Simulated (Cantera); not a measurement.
Feed: 1 mol SiC, 0.29 mol CO2, 9.3 mol N2, equilibrated at 1375 K.

Equilibrium computed with Cantera from the NASA thermochemical tables; the gas is ideal and each condensed phase is pure. Candidate condensed phases: C, Si, SiC, SiO2, Si2N2O, Si3N4; 34 gas species. N2 is the only nitrogen source here; it is nearly inert below about 1500 K, so the nitride shown seldom forms there in practice. Mutual solubility and eutectic melting of coexisting phases are not modelled. Kinetics and transport are ignored.

Question: Which condensed phases are stable at each of these points (P (Pa)): 0.100, 1.50, 22, 320, 4600, 68000, 1000000?

Answer: 
| P (Pa) | condensed phases | Si condensed (%) |
|---|---|---|
| 0.100 | SiC(s) | 85.5 |
| 1.50 | SiC(s) + Si2N2O(s) | 91.6 |
| 22 | SiC(s) + Si2N2O(s) | 99.8 |
| 320 | C(graphite) + Si2N2O(s) | 100.0 |
| 4600 | C(graphite) + Si2N2O(s) | 100.0 |
| 68000 | C(graphite) + Si2N2O(s) | 100.0 |
| 1000000 | C(graphite) + Si2N2O(s) | 100.0 |

At 0.100 Pa the condensed part is SiC(s). From 1.50 Pa to 22.0 Pa the condensed part is SiC(s) + Si2N2O(s). From 3.20 mbar to 10.0 bar the condensed part is C(graphite) + Si2N2O(s).
